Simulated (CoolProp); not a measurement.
A simple Rankine cycle with 1-butene: condensing at 327.15 K, boiler at 2.95 MPa, turbine inlet 441 K, turbine efficiency 0.65, pump efficiency 0.6, no recuperator. Each further row changes one setting.

The numbers come from the reference Helmholtz-energy equation of state, Lemmon 2005 in CoolProp. It is a short technical equation, of lower accuracy than the large ones.

```
case                             thermal efficiency (%)  net work (kJ/kg)  heat in (kJ/kg)  turbine exit temperature (K)  volume ratio over the turbine
-------------------------------  ----------------------  ----------------  ---------------  ----------------------------  -----------------------------
as stated                                           8.6              42.8              496                         393.6                           5.00
turbine inlet 461 K                                 8.6               [?]              [?]                         416.4                            [?]
condensing temperature 319.15 K                     [?]              49.4              [?]                         388.7                            [?]
boiler pressure 2.06 MPa                            [?]              36.5              [?]                         408.6                           3.27
turbine efficiency 0.55                             7.1              35.1              496                         397.4                           5.06
```

Problem. Some entries are withheld; supply them.

Solution. 
- turbine inlet 461 K, net work (kJ/kg): 47.1
- turbine inlet 461 K, heat in (kJ/kg): 546
- turbine inlet 461 K, volume ratio over the turbine: 4.83
- condensing temperature 319.15 K, thermal efficiency (%): 9.6
- condensing temperature 319.15 K, heat in (kJ/kg): 515
- condensing temperature 319.15 K, volume ratio over the turbine: 6.13
- boiler pressure 2.06 MPa, thermal efficiency (%): 7.0
- boiler pressure 2.06 MPa, heat in (kJ/kg): 520
